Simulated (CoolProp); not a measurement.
The fluid at 293.15 K and 1.61 MPa is throttled through a valve to 0.869 MPa with no heat exchange. The same conditions are run with several fluids, on thermodynamics alone (safety and materials aside).

Computed with CoolProp (reference Helmholtz-energy equation of state of each fluid (CHF3 (R23): Penoncello 2003; nitrogen: Span 2000; C2F6 (R116): Lemmon 2006; hydrogen chloride: Thol 2018; fluorine: de Reuck 1990)).

Question: Rank CHF3 (R23), nitrogen, C2F6 (R116), hydrogen chloride, fluorine by temperature change (K), highest first.

Answer: fluorine (-1.5), nitrogen (-1.6), C2F6 (R116) (-8.2), CHF3 (R23) (-10.8), hydrogen chloride (-12.4)

| fluid | final density (kg/m³) |
|---|---|
| CHF3 (R23) | 28.3 |
| nitrogen | 10.1 |
| C2F6 (R116) | 57.2 |
| hydrogen chloride | 14.5 |
| fluorine | 13.7 |
